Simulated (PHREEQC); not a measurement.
# Spent oxide etchant

Solution (43 °C): 0.0012 mol NH4HF2 and 0.13 mol H2SiF6 per kg of water. It is in equilibrium with CO2 at log p = -3.4 (atm). Otherwise closed; pH follows from the charge balance.

Model: ion-association model, wateq4f.dat, run in PHREEQC.

Give the saturation index SI = log(IAP/K) of SiO2(a) (SiO2), Quartz (SiO2), Chalcedony (SiO2), before anything precipitates. Which could form?

SiO2(a) +0.09; Quartz +1.25; Chalcedony +0.88. Supersaturated: SiO2(a), Quartz, Chalcedony. (pH 0.71.)

At this temperature some constants are extrapolated from 25 °C, and those without enthalpy data are left unchanged. SiF6-2 is the database's only silicon fluoride.
